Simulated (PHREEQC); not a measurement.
Part of a PHREEQC output (ion-association model, wateq4f.dat) (species under 1e-09 mol/kgw left out):

```
Initial solution 1.

-----------------------------Solution composition------------------------------

	Elements           Molality       Moles

	C(4)              3.000e-05   3.000e-05
	Cl                2.100e-03   2.100e-03
	K                 2.400e-01   2.400e-01
	Tma               2.100e-03   2.100e-03

----------------------------Description of solution----------------------------

                                       pH  =  11.632      Charge balance
                                       pe  =   4.000
                        Activity of water  =   0.992
                 Ionic strength (mol/kgw)  =   2.421e-01
                       Mass of water (kg)  =   1.000e+00
                 Total alkalinity (eq/kg)  =   2.400e-01
                       Total CO2 (mol/kg)  =   3.000e-05
                       Temperature (°C)  =  90.00
                  Electrical balance (eq)  =   1.701e-15
 Percent error, 100*(Cat-|An|)/(Cat+|An|)  =   0.00
                               Iterations  =  10
                                  Total H  = 1.112524e+02
                                  Total O  = 5.574625e+01

----------------------------Distribution of species----------------------------

                                               Log       Log       Log    mole V
   Species          Molality    Activity  Molality  Activity     Gamma  cm³/mol

   OH-             2.399e-01   1.580e-01    -0.620    -0.801    -0.182     (0)
   H2O             5.551e+01   9.918e-01     1.744    -0.004     0.000     18.66
C(4)          3.000e-05
   CO3-2           2.967e-05   7.368e-06    -4.528    -5.133    -0.605     (0)
   HCO3-           3.320e-07   2.344e-07    -6.479    -6.630    -0.151     (0)
Cl            2.100e-03
   Cl-             2.100e-03   1.394e-03    -2.678    -2.856    -0.178     (0)
K             2.400e-01
   K+              2.400e-01   1.593e-01    -0.620    -0.798    -0.178     (0)
O(0)          2.533e-06
   O2              1.266e-06   1.339e-06    -5.897    -5.873     0.024     (0)
Tma           2.100e-03
   Tma+            2.100e-03   1.412e-03    -2.678    -2.850    -0.172     (0)

------------------------------Saturation indices-------------------------------

  Phase               SI** log IAP   log K(363 K,   1 atm)

  CO2(g)           -9.94    -11.88   -1.94  CO2
  H2(g)           -31.26    -34.65   -3.38  H2
  H2O(g)           -0.13     -0.00    0.13  H2O
  O2(g)            -2.76     -5.87   -3.11  O2

**For a gas, SI = log10(fugacity). Fugacity = pressure * phi / 1 atm.
  For ideal gases, phi = 1.
```

Problem. What share of the C does its main species hold, and what mean charge does dissolved C carry?

Solution. CO3-2 holds 99 % of the C; over all its species the charge per C is -1.99.

No solid was allowed to form. (CH3)4N+ isn't in the database: it is added as a free cation with an ion size of 4 Å. Constants without temperature data keep their 25 °C values here. Rows of some solids may be left out of the saturation table. The pe isn't typed and stays at its default of 4, so the indices of metals, sulfur and redox gases mean little. Solids whose constants lack an enthalpy keep their 25 °C log K in the table.
